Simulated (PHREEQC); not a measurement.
PHREEQC input (Pitzer model, pitzer.dat):

```
SOLUTION 1
  temp 25
  units mol/kgw
  pH 7 charge
  Br 4.069
  Li 4
  Cl 0.22
  Ba 0.11
  K 0.069
END
```

Output:

```
Initial solution 1.

-----------------------------Solution composition------------------------------

	Elements           Molality       Moles

	Ba                1.100e-01   1.100e-01
	Br                4.069e+00   4.069e+00
	Cl                2.200e-01   2.200e-01
	K                 6.900e-02   6.900e-02
	Li                4.000e+00   4.000e+00

----------------------------Description of solution----------------------------

                                       pH  =   6.093      Charge balance
                                       pe  =   4.000
    Specific Conductance (µS/cm,  25°C)  = 189749
                        Density (g/cm³)  =   1.23794
                               Volume (L)  =   1.11354
                        Activity of water  =   0.784
                 Ionic strength (mol/kgw)  =   4.399e+00
                       Mass of water (kg)  =   1.000e+00
                 Total alkalinity (eq/kg)  =   8.891e-17
                       Temperature (°C)  =  25.00
                  Electrical balance (eq)  =   1.208e-13
 Percent error, 100*(Cat-|An|)/(Cat+|An|)  =   0.00
                               Iterations  =   8
                         Gamma iterations  =   5
                      Osmotic coefficient  =   1.59790
                         Density of water  =   0.99704
                                  Total H  = 1.110124e+02
                                  Total O  = 5.550622e+01

----------------------------Distribution of species----------------------------

                                                    MacInnes  MacInnes
                                MacInnes       Log       Log       Log    mole V
   Species          Molality    Activity  Molality  Activity     Gamma  cm³/mol

   OH-             1.058e-07   9.835e-09    -6.975    -8.007    -1.032      2.64
   H+              1.058e-07   8.065e-07    -6.975    -6.093     0.882      0.00
   H2O             5.551e+01   7.837e-01     1.744    -0.106     0.000     18.07
Ba            1.100e-01
   Ba+2            1.100e-01   2.497e-01    -0.959    -0.603     0.356     -7.46
Br            4.069e+00
   Br-             4.069e+00   2.913e+00     0.609     0.464    -0.145     26.05
Cl            2.200e-01
   Cl-             2.200e-01   1.283e-01    -0.658    -0.892    -0.234     19.83
K             6.900e-02
   K+              6.900e-02   1.197e-01    -1.161    -0.922     0.239     11.42
Li            4.000e+00
   Li+             4.000e+00   2.225e+01     0.602     1.347     0.745      0.07

------------------------------Saturation indices-------------------------------

  Phase               SI** log IAP   log K(298 K,   1 atm)

  H2O(g)           -1.61     -0.11    1.50  H2O
  Sylvite          -2.71     -1.81    0.90  KCl

**For a gas, SI = log10(fugacity). Fugacity = pressure * phi / 1 atm.
  For ideal gases, phi = 1.
```

This is a speciation only: nothing precipitates in the calculation. Rows of some solids may be left out of the saturation table. The pe isn't typed and stays at its default of 4, so the indices of metals, sulfur and redox gases mean little.
